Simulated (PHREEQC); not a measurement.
1.2 mol of Quartz (SiO2) reacts with 1 kg of water holding 0.0013 mol/kgw NaCl at 25 °C by the database's rate law, with 22 m² per mol, salt factor 3. Oxygen is held at 0.21 atm. CO2 is held at log p = -2.5 (atm). No other solid was allowed to form.

Base run: PHREEQC, ion-association model, phreeqc.dat. Each further column changes one thing. The table gives dissolved Si (mol/kgw).

```
time (s)     base  surface area ten times larger  temperature from 25 to 40 °C
--------  -------  -----------------------------  ----------------------------
30000     4.83e-8                        4.81e-7                       2.74e-7
47500     7.64e-8                        7.61e-7                       4.34e-7
119000    1.91e-7                        1.90e-6                       1.09e-6
189000    3.04e-7                        3.00e-6                       1.72e-6
300000    4.81e-7                        4.71e-6                       2.72e-6
754000    1.21e-6                        1.15e-5                       6.76e-6
1190000   1.90e-6                        1.75e-5                       1.06e-5
3000000   4.71e-6                        3.87e-5                       2.54e-5
4750000   7.37e-6                        5.42e-5                       3.84e-5
7540000   1.15e-5                        7.18e-5                       5.67e-5
1.89e7    2.64e-5                        9.89e-5                      0.000109
3.00e7    3.87e-5                       0.000104                      0.000136
```

 At this temperature some constants are extrapolated from 25 °C, and those without enthalpy data are left unchanged.
